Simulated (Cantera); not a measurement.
**Reactions in the system C-H-K-O**

Source: NASA polynomial tables (part measured, part estimated), evaluated in Cantera. Values are per mole of reaction as written; species without (g) are pure solids or liquids, kept so even where they would boil at 1 bar.

2 C + 6 KOH = 6 K(g) + C₂H₆(g) + 3 O₂(g)

```
T (K)  ΔH° (kJ)  ΔS° (J/K)  ΔG° (kJ)  log10 K     condensed phases
-----  --------  ---------  --------  -------  -------------------
498      2963.8     1234.2    2349.2  -246.40  C(graphite), KOH(s)
598      2904.9     1122.2    2233.8  -195.12  C(graphite), KOH(s)
698      2833.7     1016.0    2124.6  -158.99  C(graphite), KOH(l)
798      2812.9      988.0    2024.4  -132.51  C(graphite), KOH(l)
898      2792.8      964.3    1926.9  -112.08  C(graphite), KOH(l)
998      2773.4      943.8    1831.5   -95.86  C(graphite), KOH(l)
1098     2754.7      926.0    1738.0   -82.68  C(graphite), KOH(l)
1198     2736.5      910.1    1646.2   -71.78  C(graphite), KOH(l)
```
